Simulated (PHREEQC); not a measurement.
Part of a PHREEQC output (ion-association model, phreeqc.dat) (species under 1e-09 mol/kgw left out):

```
Initial solution 1.

-----------------------------Solution composition------------------------------

	Elements           Molality       Moles

	B                 2.600e-03   2.600e-03
	Cl                5.700e-02   5.700e-02
	Cu(2)             1.300e-03   1.300e-03
	F                 1.040e-02   1.040e-02
	K                 2.400e-02   2.400e-02

----------------------------Description of solution----------------------------

                                       pH  =   1.566      Charge balance
                                       pe  =   4.000
    Specific Conductance (µS/cm,  20°C)  = 13358
                        Density (g/cm³)  =   1.00025
                               Volume (L)  =   1.00311
                        Activity of water  =   0.998
                 Ionic strength (mol/kgw)  =   5.978e-02
                       Mass of water (kg)  =   1.000e+00
                 Total alkalinity (eq/kg)  =  -4.080e-02
                       Temperature (°C)  =  20.00
                  Electrical balance (eq)  =  -2.138e-13
 Percent error, 100*(Cat-|An|)/(Cat+|An|)  =  -0.00
                               Iterations  =  13
                                  Total H  = 1.110526e+02
                                  Total O  = 5.550978e+01

----------------------------Distribution of species----------------------------

                                               Log       Log       Log    mole V
   Species          Molality    Activity  Molality  Activity     Gamma  cm³/mol

   H+              3.202e-02   2.714e-02    -1.495    -1.566    -0.072      0.00
   H2O             5.551e+01   9.979e-01     1.744    -0.001     0.000     18.05
B             2.600e-03
   BF4-            1.340e-03   1.089e-03    -2.873    -2.963    -0.090     (0)
   H3BO3           1.139e-03   1.154e-03    -2.944    -2.938     0.006     38.83
   BF3OH-          9.722e-05   7.897e-05    -4.012    -4.103    -0.090     (0)
   BF2(OH)2-       2.404e-05   1.952e-05    -4.619    -4.709    -0.090     (0)
   BF(OH)3-        6.630e-08   5.385e-08    -7.178    -7.269    -0.090     (0)
Cl            5.700e-02
   Cl-             5.693e-02   4.577e-02    -1.245    -1.339    -0.095     18.10
   CuCl+           6.787e-05   5.471e-05    -4.168    -4.262    -0.094      2.23
   CuCl2           1.255e-06   1.273e-06    -5.901    -5.895     0.006     24.79
Cu(2)         1.300e-03
   Cu+2            1.229e-03   5.697e-04    -2.910    -3.244    -0.334    -26.06
   CuCl+           6.787e-05   5.471e-05    -4.168    -4.262    -0.094      2.23
   CuF+            1.506e-06   1.223e-06    -5.822    -5.913    -0.090     (0)
   CuCl2           1.255e-06   1.273e-06    -5.901    -5.895     0.006     24.79
F             1.040e-02
   HF              4.539e-03   4.602e-03    -2.343    -2.337     0.006     12.26
   BF4-            1.340e-03   1.089e-03    -2.873    -2.963    -0.090     (0)
   F-              1.544e-04   1.236e-04    -3.811    -3.908    -0.097     -1.19
   BF3OH-          9.722e-05   7.897e-05    -4.012    -4.103    -0.090     (0)
   BF2(OH)2-       2.404e-05   1.952e-05    -4.619    -4.709    -0.090     (0)
   HF2-            2.576e-06   2.093e-06    -5.589    -5.679    -0.090     22.00
   CuF+            1.506e-06   1.223e-06    -5.822    -5.913    -0.090     (0)
   BF(OH)3-        6.630e-08   5.385e-08    -7.178    -7.269    -0.090     (0)
K             2.400e-02
   K+              2.400e-02   1.925e-02    -1.620    -1.715    -0.096      9.01

------------------------------Saturation indices-------------------------------

  Phase               SI** log IAP   log K(293 K,   1 atm)

  H2(g)           -11.17    -14.26   -3.09  H2
  H2O(g)           -1.63     -0.00    1.63  H2O
  O2(g)           -62.65    -65.50   -2.85  O2
  Sylvite          -3.93     -3.05    0.87  KCl

**For a gas, SI = log10(fugacity). Fugacity = pressure * phi / 1 atm.
  For ideal gases, phi = 1.
```

What share of the B does its main species hold, and what mean charge does dissolved B carry?

BF4- holds 52 % of the B; over all its species the charge per B is -0.56.

Precipitation was switched off in this run. Real BF4- forms and hydrolyses slowly; the run takes it at equilibrium. Rows of some solids may be left out of the saturation table. The pe isn't typed and stays at its default of 4, so the indices of metals, sulfur and redox gases mean little.
